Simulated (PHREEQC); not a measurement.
# Arsenic or selenium liquor (model solution)

Make-up at 10 °C: 0.0056 mol/kgw NaAsO2, 0.23 mol/kgw H3PO4 and 0.0022 mol/kgw NaCl. Closed to the air; pH follows from the charge balance.

All values are PHREEQC results (ion-association model, wateq4f.dat), not measurements.

Each row changes one thing in this solution. Precipitation was switched off in this run.

```csv
case,pH,ionic strength (mol/kgw),H3PO4 (mol/kgw),H2PO4- (mol/kgw),H4AsO3+ (mol/kgw),HPO4-2 (mol/kgw),SI of Arsenolite (As2O3),SI of Halite (NaCl)
as made,1.43,0.0511,0.181,0.0489,0.000123,1.33e-7,-2.85,-6.48
NaAsO2 from 0.0056 to 0.0112 mol/kgw,1.46,0.0540,0.178,0.0518,0.000231,1.53e-7,-2.24,-6.25
diluted 5-fold with water,1.83,0.0182,0.0283,0.0177,9.35e-6,9.93e-8,-4.24,-7.82
NaCl from 0.0022 to 0.0033 mol/kgw,1.43,0.0523,0.181,0.0490,0.000123,1.34e-7,-2.85,-6.25
H3PO4 from 0.23 to 0.115 mol/kgw,1.62,0.0354,0.0818,0.0332,7.83e-5,1.30e-7,-2.85,-6.46
```

H3PO4, which wateq4f.dat lacks, is added to it with the constant of phreeqc.dat. Away from 25 °C the constants follow the database's enthalpies or fits; those with neither stay at their 25 °C values.
